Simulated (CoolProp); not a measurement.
CHF3 (R23) at 210.03 K and 0.787 MPa is throttled through a valve to 0.388 MPa with no heat exchange. Each further row changes one setting.

Computed with CoolProp (reference Helmholtz-energy equation of state, Penoncello 2003).

```json
[
 {"case": "as stated", "temperature change (K)": "+0.1", "final phase": "liquid", "final density (kg/m³)": "1370"},
 {"case": "outlet pressure 0.116 MPa", "temperature change (K)": "-16.5", "final phase": "two-phase, vapour fraction 0.088", "final density (kg/m³)": "57.7"},
 {"case": "outlet pressure 0.504 MPa", "temperature change (K)": "+0.1", "final phase": "liquid", "final density (kg/m³)": "1370"}
]
```
